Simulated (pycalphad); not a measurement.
Effect of Si content in Al-Si

Source of the numbers: pycalphad with the COST 507 light-alloy database (1999); pressure 1 atm. The data set is of 1999 and partly superseded. Phase fractions are per mole of atoms.

Task: One of these alloys has its liquidus at 1225 K, its solidus at 850 K, and holds LIQUID 0.91, DIAMOND_A4 0.09 at 1150 K. Which?
A) Al-79.8Si (at.%)
B) Al-39.9Si (at.%)
C) Al-19.95Si (at.%)
D) Al-59.85Si (at.%)

Result: B, Al-39.9Si (at.%). The others: Al-19.95Si (at.%), liquidus 970, solidus 850; Al-59.85Si (at.%), liquidus 1430, solidus 850; Al-79.8Si (at.%), liquidus 1581, solidus 850

DIAMOND_A4 is diamond (Si).
